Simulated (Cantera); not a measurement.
Standard-state values (1 bar) from the NASA 1993 polynomials, evaluated with Cantera. Values are per mole of reaction as written; species without (g) are pure solids or liquids, kept so even where they would boil at 1 bar. TiC: taken at fixed stoichiometry.

Ti₃O₅ + 2 NO(g) = 2 NO₂(g) + 3 TiO(g)

| T (K) | ΔH° (kJ) | ΔS° (J/K) | ΔG° (kJ) | log10 K |
|---|---|---|---|---|
| 2275 | 2178.2 | 385.9 | 1300.2 | -29.85 |
| 2325 | 2172.9 | 383.6 | 1281.0 | -28.78 |
| 2375 | 2167.6 | 381.4 | 1261.8 | -27.75 |
| 2425 | 2162.3 | 379.2 | 1242.8 | -26.77 |
| 2475 | 2157.0 | 377.0 | 1223.9 | -25.83 |
| 2525 | ? | ? | ? | ? |
| 2575 | 2146.6 | 372.9 | 1186.4 | -24.07 |
| 2625 | 2141.4 | 370.9 | 1167.8 | -23.24 |
| 2675 | 2136.2 | 368.9 | 1149.3 | -22.44 |
| 2725 | ? | ? | ? | ? |

**Question.** Some entries are withheld; supply them.

**Answer.** 
- 2525, ΔH° (kJ): 2151.8
- 2525, ΔS° (J/K): 374.9
- 2525, ΔG° (kJ): 1205.1
- 2525, log10 K: -24.93
- 2725, ΔH° (kJ): 2131.1
- 2725, ΔS° (J/K): 367.0
- 2725, ΔG° (kJ): 1130.9
- 2725, log10 K: -21.68
